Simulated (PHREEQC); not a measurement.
1.8 g of hydrous ferric oxide (600 m²/g; 0.2 weak and 0.005 strong sites per Fe, Dzombak-Morel constants, diffuse double layer) in 1 kg of water with 0.01 mol/kgw of an inert sodium salt, at 25 °C; the pH is set by adding NaOH or the inert anion's acid. O2 is buffered at 0.21 atm. CO2 from the air is kept out. Nothing may precipitate in this run.

Base run: PHREEQC, ion-association model, wateq4f.dat. Each further column changes one thing. The table gives surface charge σ (C/m²).

| pH | base | background salt from 0.01 to 0.001 mol/kgw | oxide from 1.8 to 9 g/kgw | 0.018 mol/kgw CuCl2 added |
|---|---|---|---|---|
| 4 | 0.222 | 0.137 | [?] | 0.310 |
| 4.5 | 0.164 | [?] | 0.179 | 0.290 |
| 5 | 0.115 | 0.056 | 0.124 | 0.311 |
| 6 | 0.050 | 0.020 | 0.052 | 0.342 |
| 6.5 | 0.031 | 0.011 | 0.031 | 0.330 |
| 7 | 0.017 | 0.006 | 0.018 | 0.299 |
| 7.5 | 0.008 | 0.003 | 0.008 | [?] |
| 8.5 | -0.005 | -0.002 | -0.005 | [?] |
| 9 | -0.013 | -0.004 | -0.013 | 0.079 |
| 9.5 | -0.024 | -0.009 | -0.025 | [?] |
| 10 | -0.041 | [?] | -0.042 | 0.022 |
| 11 | -0.101 | -0.057 | -0.107 | -0.008 |
| 11.5 | -0.154 | -0.112 | -0.164 | -0.026 |
| 12 | -0.232 | -0.205 | -0.243 | -0.056 |

### Question
Complete the blanks.

### Answer

- 4, oxide from 1.8 to 9 g/kgw: 0.242
- 4.5, background salt from 0.01 to 0.001 mol/kgw: 0.089
- 7.5, 0.018 mol/kgw CuCl2 added: 0.253
- 8.5, 0.018 mol/kgw CuCl2 added: 0.129
- 9.5, 0.018 mol/kgw CuCl2 added: 0.045
- 10, background salt from 0.01 to 0.001 mol/kgw: -0.016

 In at least one series the solution becomes supersaturated in solids that the run did not let form, among them Tenorite, Atacamite. The database's constant for dissolved Cu(OH)2 is higher than later reviews accept.
